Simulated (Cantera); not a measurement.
## Thermodynamics of hydrogen reduction and annealing atmospheres, feed SiO₂ + H₂ + N₂

A closed system holds: 1 mol SiO₂, 0.65 mol H₂, 4.4 mol N₂.

These are equilibrium values from Cantera (NASA tables, ideal gas, pure condensed phases), not measurements of a reactor. Candidate condensed phases: H₂O, Si, SiO₂, Si₂N₂O, Si₃N₄; 35 gas species. N₂ is the only nitrogen source here; it is nearly inert below about 1500 K, so the nitride shown seldom forms there in practice. Mutual solubility and eutectic melting of coexisting phases are not modelled. The tables hold silica as quartz up to 1696 K and as liquid above; real silica turns to tridymite and cristobalite and melts near 1996 K. The numbers say what is thermodynamically allowed, not how fast it happens.

Task: Map the stable condensed phases over T = 748, 798, 848, 898, 948, 998, 1048, 1098, 1148, 1198, 1248, 1298, 1348 K and P in Pa = 10, 68, 460, 3200, 22000, 150000, 1000000.

Result: 
```
T in K \ P in Pa
              10      68     460    3200   22000  150000 1000000
   1348        A       A       A       A       B       B       B
   1298        A       A       A       A       B       B       B
   1248        A       A       A       A       B       B       B
   1198        A       A       A       A       A       B       B
   1148        A       A       A       A       A       B       B
   1098        A       A       A       A       A       B       B
   1048        A       A       A       A       A       A       B
    998        A       A       A       A       A       A       B
    948        A       A       A       A       A       A       B
    898        A       A       A       A       A       A       A
    848        A       A       A       A       A       A       A
    798        A       A       A       A       A       A       A
    748        A       A       A       A       A       A       A
```
A: SiO₂; B: SiO₂ + Si₂N₂O.
